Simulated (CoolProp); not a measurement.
A single-stage vapour-compression cycle with the fluid: evaporating at 212.15 K (dew point), condensing at 234.15 K (bubble point), superheat 2 K, subcooling 8 K, compressor efficiency 0.7, no pressure losses. The same conditions are run with several fluids, on thermodynamics alone (safety and materials aside).

Computed with CoolProp (reference Helmholtz-energy equation of state of each fluid (R115: Lemmon 2016; R1234yf: Lemmon 2022; propylene: Lemmon 2013; dimethyl ether: Wu 2011; R22: Kamei 1995; R1234ze(E): Thol 2016)).

```
fluid           cooling COP  pressure ratio  discharge temperature (K)  refrigerating effect (kJ/kg)  volumetric capacity (kJ/m³)
--------------  -----------  --------------  -------------------------  ----------------------------  ---------------------------
R115                    ___            3.01                        ___                           122                          366
R1234yf                6.57            3.30                      251.9                           182                          234
propylene              6.49             ___                        ___                           425                          542
dimethyl ether         6.48            3.43                      272.2                           476                          190
R22                    6.42             ___                      277.0                           232                          405
R1234ze(E)             6.57            3.71                      255.1                           203                          137
```

Question: Fill in the missing entries.

Answer: 
- R115, cooling COP: 6.56
- R115, discharge temperature (K): 245.6
- propylene, pressure ratio: 2.80
- propylene, discharge temperature (K): 265.3
- R22, pressure ratio: 3.11
